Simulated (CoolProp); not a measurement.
The fluid at 301.04 K and 0.122 MPa (gas) is heated at constant pressure to 342.8 K. The same conditions are run with several fluids, on thermodynamics alone (safety and materials aside).

The numbers come from the reference Helmholtz-energy equation of state of each fluid (R1233zd(E): Akasaka 2022; dry air: Lemmon 2000; cis-2-butene: Lemmon 2005; fluoroethane (R161): Wu 2012; CHF3 (R23): Penoncello 2003) in CoolProp. Blends and air are pseudo-pure fits.

Question: Rank R1233zd(E), dry air, cis-2-butene, fluoroethane (R161), CHF3 (R23) by heat (kJ/kg), highest first.

Answer: cis-2-butene (65.7), fluoroethane (R161) (55.5), dry air (42.1), R1233zd(E) (35.0), CHF3 (R23) (32.2)

| fluid | final density (kg/m³) |
|---|---|
| R1233zd(E) | 5.75 |
| dry air | 1.24 |
| cis-2-butene | 2.46 |
| fluoroethane (R161) | 2.08 |
| CHF3 (R23) | 3.01 |
